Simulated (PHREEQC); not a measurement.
# Reverse-osmosis reject (model solution)

Synthetic water in mmol/kgw, 25 °C, pH 7.74:

```csv
constituent,mmol/kgw
Na,113
K,8.44
Ca,2.85
Mg,11.4
Cl,113
S(6),17.9
Alkalinity (meq/kgw),0.00135
Ba,0.02
Sr,0.516
Li,2.42
```

Valence states are taken as typed.

Computed with PHREEQC (Pitzer model, pitzer.dat).

This is a speciation only: nothing precipitates in the calculation.

### Question
What specific conductance, charge-balance error does the model give?

### Answer
specific conductance 14700 µS/cm; charge-balance error 1.5 %.

### Question
In which forms is C present?

### Answer
HCO3- 96 %, CO2 2.9 %, CO3-2 0.8 %, MgCO3 0.5 % of the C.

Saturation is exceeded, for instance for Barite, Celestite; the values hold only as long as no solid forms. Complexes and solids missing from the database can't appear.
